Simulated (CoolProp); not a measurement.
The fluid at 263.12 K and 0.774 MPa (stagnation) flows isentropically through a choked orifice. The same conditions are run with several fluids, on thermodynamics alone (safety and materials aside).

Model: reference Helmholtz-energy equation of state of each fluid (ethylene: Smukala 2000; hydrogen chloride: Thol 2018; CHF3 (R23): Penoncello 2003; normal hydrogen: Leachman 2009; C2F6 (R116): Lemmon 2006), in CoolProp.

```csv
fluid,throat to inlet pressure ratio,mass flux (kg/(m² s)),throat temperature (K)
ethylene,0.550,1890,229.8
hydrogen chloride,0.530,2240,220.2
CHF3 (R23),0.564,2980,236.0
normal hydrogen,0.522,511,217.1
C2F6 (R116),0.599,4030,249.5
```
